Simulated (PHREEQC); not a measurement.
Part of a PHREEQC output (ion-association model, wateq4f.dat) (species under 1e-09 mol/kgw left out):

```
Initial solution 1.

-----------------------------Solution composition------------------------------

	Elements           Molality       Moles

	B                 3.700e-03   3.700e-03
	S(6)              3.900e-03   3.900e-03
	Si                1.700e-04   1.700e-04

----------------------------Description of solution----------------------------

                                       pH  =   2.274      Charge balance
                                       pe  =   4.000
                        Activity of water  =   1.000
                 Ionic strength (mol/kgw)  =   7.721e-03
                       Mass of water (kg)  =   1.000e+00
                 Total alkalinity (eq/kg)  =  -7.800e-03
                       Temperature (°C)  =  65.00
                  Electrical balance (eq)  =   4.690e-12
 Percent error, 100*(Cat-|An|)/(Cat+|An|)  =   0.00
                               Iterations  =   8
                                  Total H  = 1.110320e+02
                                  Total O  = 5.553360e+01

----------------------------Distribution of species----------------------------

                                               Log       Log       Log    mole V
   Species          Molality    Activity  Molality  Activity     Gamma  cm³/mol

   H+              5.810e-03   5.320e-03    -2.236    -2.274    -0.038      0.00
   H2O             5.551e+01   9.998e-01     1.744    -0.000     0.000     18.37
B             3.700e-03
   H3BO3           3.700e-03   3.707e-03    -2.432    -2.431     0.001     (0)
S(6)          3.900e-03
   HSO4-           1.990e-03   1.803e-03    -2.701    -2.744    -0.043     (0)
   SO4-2           1.910e-03   1.293e-03    -2.719    -2.888    -0.169     (0)
Si            1.700e-04
   H4SiO4          1.700e-04   1.703e-04    -3.770    -3.769     0.001     (0)

------------------------------Saturation indices-------------------------------

  Phase               SI** log IAP   log K(338 K,   1 atm)

  Chalcedony       -0.63     -3.77   -3.14  SiO2
  Cristobalite     -0.66     -3.77   -3.11  SiO2
  H2(g)           -12.55    -15.85   -3.30  H2
  H2O(g)           -0.60     -0.00    0.60  H2O
  O2(g)           -46.22    -49.30   -3.08  O2
  Quartz           -0.31     -3.77   -3.46  SiO2
  Silicagel        -1.14     -3.77   -2.63  SiO2
  SiO2(a)          -1.35     -3.77   -2.42  SiO2

**For a gas, SI = log10(fugacity). Fugacity = pressure * phi / 1 atm.
  For ideal gases, phi = 1.
```

Problem. What share of the S does its main species hold, and what mean charge does dissolved S carry?

Solution. HSO4- holds 51 % of the S; over all its species the charge per S is -1.49.

This is a speciation only: nothing precipitates in the calculation. Away from 25 °C the constants follow the database's enthalpies or fits; those with neither stay at their 25 °C values. Rows of some solids may be left out of the saturation table. The pe isn't typed and stays at its default of 4, so the indices of metals, sulfur and redox gases mean little. Solids whose constants lack an enthalpy keep their 25 °C log K in the table.
